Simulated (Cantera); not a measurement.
Source: NASA polynomial tables (part measured, part estimated), evaluated in Cantera. Values are per mole of reaction as written; species without (g) are pure solids or liquids, kept so even where they would boil at 1 bar. VN, VO: taken at fixed stoichiometry.

5 O(g) + 2 VN = V2O5 + N2(g)

```
T (K)    ΔH° (kJ)   ΔS° (J/K)    ΔG° (kJ)     log10 K  condensed phases
-----  ----------  ----------  ----------  ----------  ----------------
300    (withheld)  (withheld)  (withheld)  (withheld)    VN(s), V2O5(s)
1400      -2297.0      -494.7     -1604.5       59.86    VN(s), V2O5(l)
1600      -2296.4      -494.2     -1505.6       49.15    VN(s), V2O5(l)
1800      -2296.4      -494.3     -1406.8       40.82    VN(s), V2O5(l)
2000      -2297.2      -494.6     -1307.9       34.16    VN(s), V2O5(l)
2200   (withheld)  (withheld)  (withheld)  (withheld)    VN(s), V2O5(l)
```

Q: What belongs in the gaps?

A: 
- 300, ΔH° (kJ): -2362.2
- 300, ΔS° (J/K): -557.8
- 300, ΔG° (kJ): -2194.9
- 300, log10 K: 382.15
- 2200, ΔH° (kJ): -2298.5
- 2200, ΔS° (J/K): -495.3
- 2200, ΔG° (kJ): -1208.9
- 2200, log10 K: 28.70
